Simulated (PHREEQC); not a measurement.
**Copper plating or etch bath: an equilibrium model**

A solution holds 0.031 mol Cu(NO3)2, 0.00041 mol HNO3 and 0.012 mol FeCl3 per kg of water, at 33 °C. Closed to the air; pH follows from the charge balance.

All values are PHREEQC results (ion-association model, wateq4f.dat), not measurements.

Problem. Give the saturation index SI = log(IAP/K) of Goethite (FeOOH), Atacamite (Cu2(OH)3Cl), Cu(OH)2 (Cu(OH)2), Hematite (Fe2O3), Tenorite (CuO), before anything precipitates. Which could form?

Solution. Goethite +4.71; Atacamite -5.87; Cu(OH)2 -5.87; Hematite +11.47; Tenorite -4.84. Supersaturated: Goethite, Hematite. (pH 2.23.)

A positive SI says that a solid can form, not how fast.
